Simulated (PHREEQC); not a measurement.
Part of a PHREEQC output (ion-association model, phreeqc.dat) (species under 1e-09 mol/kgw left out):

```
Initial solution 1.

-----------------------------Solution composition------------------------------

	Elements           Molality       Moles

	C(4)              1.500e-01   1.500e-01
	F                 3.100e-02   3.100e-02
	K                 1.500e-01   1.500e-01
	Na                3.100e-02   3.100e-02

----------------------------Description of solution----------------------------

                                       pH  =   8.098      Charge balance
                                       pe  =   4.000
    Specific Conductance (µS/cm,  20°C)  = 14731
                        Density (g/cm³)  =   1.00942
                               Volume (L)  =   1.00680
                        Activity of water  =   0.994
                 Ionic strength (mol/kgw)  =   1.809e-01
                       Mass of water (kg)  =   1.000e+00
                 Total alkalinity (eq/kg)  =   1.500e-01
                       Total CO2 (mol/kg)  =   1.500e-01
                       Temperature (°C)  =  20.00
                  Electrical balance (eq)  =  -1.740e-13
 Percent error, 100*(Cat-|An|)/(Cat+|An|)  =  -0.00
                               Iterations  =   6
                                  Total H  = 1.111584e+02
                                  Total O  = 5.595419e+01

----------------------------Distribution of species----------------------------

                                               Log       Log       Log    mole V
   Species          Molality    Activity  Molality  Activity     Gamma  cm³/mol

   OH-             1.189e-06   8.521e-07    -5.925    -6.070    -0.145     -3.78
   H+              9.947e-09   7.985e-09    -8.002    -8.098    -0.095      0.00
   H2O             5.551e+01   9.939e-01     1.744    -0.003     0.000     18.05
C(4)          1.500e-01
   HCO3-           1.446e-01   1.090e-01    -0.840    -0.963    -0.123     25.07
   CO2             2.024e-03   2.110e-03    -2.694    -2.676     0.018     34.19
   CO3-2           1.781e-03   5.750e-04    -2.749    -3.240    -0.491     -4.18
   NaHCO3          1.332e-03   1.388e-03    -2.876    -2.858     0.018      1.80
   NaCO3-          2.422e-04   1.823e-04    -3.616    -3.739    -0.123     -0.36
   (CO2)2          6.614e-08   6.895e-08    -7.180    -7.161     0.018     68.37
F             3.100e-02
   F-              3.073e-02   2.203e-02    -1.512    -1.657    -0.145     -1.03
   NaF             2.675e-04   2.789e-04    -3.573    -3.555     0.018      7.06
   HF              2.315e-07   2.413e-07    -6.636    -6.617     0.018     12.26
   HF2-            2.599e-08   1.956e-08    -7.585    -7.709    -0.123     22.16
K             1.500e-01
   K+              1.500e-01   1.082e-01    -0.824    -0.966    -0.142      9.15
Na            3.100e-02
   Na+             2.916e-02   2.200e-02    -1.535    -1.658    -0.122     -1.23
   NaHCO3          1.332e-03   1.388e-03    -2.876    -2.858     0.018      1.80
   NaF             2.675e-04   2.789e-04    -3.573    -3.555     0.018      7.06
   NaCO3-          2.422e-04   1.823e-04    -3.616    -3.739    -0.123     -0.36

------------------------------Saturation indices-------------------------------

  Phase               SI** log IAP   log K(293 K,   1 atm)

  CO2(g)           -1.27     -2.68   -1.41  CO2
  H2(g)           -24.24    -27.32   -3.09  H2
  H2O(g)           -1.64     -0.00    1.63  H2O
  O2(g)           -36.53    -39.38   -2.85  O2

**For a gas, SI = log10(fugacity). Fugacity = pressure * phi / 1 atm.
  For ideal gases, phi = 1.
```

What share of the C does its main species hold, and what mean charge does dissolved C carry?

HCO3- holds 96 % of the C; over all its species the charge per C is -0.99.

No solid was allowed to form. Complexes and solids missing from the database can't appear. Rows of some solids may be left out of the saturation table. The pe isn't typed and stays at its default of 4, so the indices of metals, sulfur and redox gases mean little.
